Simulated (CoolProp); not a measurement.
1-butene at 293.15 K and 0.702 MPa is throttled through a valve to 0.385 MPa with no heat exchange. Each further row changes one setting.

The numbers come from the reference Helmholtz-energy equation of state, Lemmon 2005 in CoolProp. It is a short technical equation, of lower accuracy than the large ones.

```json
[
 {"case": "as stated", "temperature change (K)": "+0.1", "final phase": "liquid", "final density (kg/m³)": "595"},
 {"case": "outlet pressure 0.115 MPa", "temperature change (K)": "___", "final phase": "___", "final density (kg/m³)": "___"},
 {"case": "outlet pressure 0.501 MPa", "temperature change (K)": "+0.1", "final phase": "liquid", "final density (kg/m³)": "595"}
]
```

Problem. Complete the blanks.

Solution. 
- outlet pressure 0.115 MPa, temperature change (K): -23.0
- outlet pressure 0.115 MPa, final phase: two-phase, vapour fraction 0.133
- outlet pressure 0.115 MPa, final density (kg/m³): 22.0
